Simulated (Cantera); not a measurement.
Input: 1 mol Si, 2.6 mol HBr, 0.44 mol N₂, at 0.00170 bar.

Cantera equilibrium calculation (NASA polynomials, part measured and part estimated; ideal gas, pure solids and liquids). Candidate condensed phases: Br₂, Si, Si₃N₄; 28 gas species. N₂ is the only nitrogen source here; it is nearly inert below about 1500 K, so the nitride shown seldom forms there in practice. The numbers say what is thermodynamically allowed, not how fast it happens.

Q: At 775 K, list the 4 most abundant gas species with their mole fractions, and the condensed phases.

A: HBr 0.531, H₂ 0.311, SiBr₄ 0.155, N₂ 0.00315. Condensed: Si₃N₄(s).
